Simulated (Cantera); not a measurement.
Charge: 1 mol CHF3, 0.076 mol Si, held at 1250 °C and 9.20 Pa.

Cantera equilibrium calculation (NASA polynomials, part measured and part estimated; ideal gas, pure solids and liquids). Candidate condensed phases: C, C6H6, C7H8, C8H18, Si, SiC; 113 gas species. Gases not in the tables: C2F6 and larger saturated fluorocarbons. Rates play no part.

Base state: HF 0.664, CF4 0.279, SiF4 0.0505, CF2 0.00330, F 0.00224, CF3 0.000162 (mole fractions); condensed: C(graphite).

Q: What changes in the equilibrium state with this change: Si from 0.076 to 0.27 mol?

A: 
```tsv
species	before	after
HF	0.664	0.665
SiF4	0.0505	0.180
CF4	0.279	0.151
CF2	0.00330	0.00243
CF3	0.000162	0.000102
F	0.00224	0.00192
C(graphite), mol	0.574	0.769
```

Q: What changes in the equilibrium state with this change: temperature from 1250 °C to 1127 °C?

A: 
| species | before | after |
|---|---|---|
| HF | 0.664 | 0.666 |
| CF4 | 0.279 | 0.282 |
| SiF4 | 0.0505 | 0.0506 |
| CF2 | 0.00330 | 0.000477 |
| F | 0.00224 | 0.000250 |
| CF3 | 0.000162 | 3.38e-5 |
| C(graphite), mol | 0.574 | 0.576 |
